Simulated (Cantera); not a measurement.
**Premixed flame**

A freely propagating, adiabatic, planar premixed flame of 9.14 % CO, 6.58 % H2, 5.94 % CH4, 16.5 % O2, 61.9 % N2, unburnt at 700 K and 45000 Pa; multicomponent+Soret transport, grid criteria slope 0.08 and curve 0.16, no radiation.

Model: GRI-Mech 3.0 (53 species, 325 reactions), integrated in Cantera. Burning velocities carry a grid error of a few per cent, more on coarse grids.

```
z (mm)  T (K)  u (m/s)    x CO    x H2    x CH4   x H2O2    x CH2O       x O
------  -----  -------  ------  ------  -------  -------  --------  --------
-1.62     700     3.72  0.0914  0.0657   0.0594    <1e-8     <1e-8     <1e-8
-1.08     700     3.72  0.0915  0.0652   0.0594  2.84e-8   1.70e-7   5.11e-8
-0.810    701     3.72  0.0916  0.0641   0.0595  2.41e-7   1.80e-6   4.44e-7
-0.540    714     3.78  0.0918  0.0608   0.0592  1.50e-6   2.04e-5   5.01e-6
-0.270    882     4.66  0.0940  0.0547   0.0530  2.61e-6  0.000182   9.61e-5
-0.135   1203     6.41   0.102  0.0529   0.0361  2.28e-6  0.000604  0.000519
0        1612     8.70   0.115  0.0476   0.0108  7.56e-7  0.000683   0.00252
0.135    1807     9.79   0.114  0.0355  0.00110  2.93e-7  0.000148   0.00670
0.270    1858     10.0   0.103  0.0284  5.74e-5  2.51e-7   9.67e-6   0.00936
0.540    1904     10.2  0.0870  0.0270  1.60e-7  2.18e-7   2.99e-8    0.0101
1.08     1959     10.5  0.0766  0.0282    <1e-8  1.75e-7     <1e-8   0.00950
2.16     2028     10.8  0.0739  0.0279    <1e-8  1.35e-7     <1e-8   0.00829
4.32     2119     11.2  0.0729  0.0263    <1e-8  9.83e-8     <1e-8   0.00661
```
x: mole fraction of selected species; z is measured from the peak of heat release.

```json
{
  "laminar_burning_velocity": "372 cm/s",
  "thermal_thickness": "0.540 mm",
  "peak x(H2O2)": "2.63e-6",
  "peak x(CH2O)": "0.000790",
  "peak x(O)": "0.0101",
  "grid_points": "169"
}
```
